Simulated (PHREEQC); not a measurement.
Synthetic water in mg/kgw, 25 °C, pH 5.93, pe -0.1: Na 0.113; K 0.224; Ca 0.22; Mg 0.75; Cl 0.798; S(6) as SO4 1.15; Alkalinity as HCO3 2.42; Sr 0.00179; N(-3) as NH4 0.004; Fe(2) 0.00416; Si as SiO2 0.119.

Valence states are taken as typed.

The numbers come from PHREEQC with the ion-association model, phreeqc.dat.

### Question
Give the saturation index SI = log(IAP/K) of Chalcedony (SiO2), Siderite (FeCO3), Gypsum (CaSO4:2H2O), before anything precipitates. Which could form?

### Answer
Chalcedony -2.15; Siderite -5.06; Gypsum -5.65. All of them are undersaturated. (pH 5.93.)
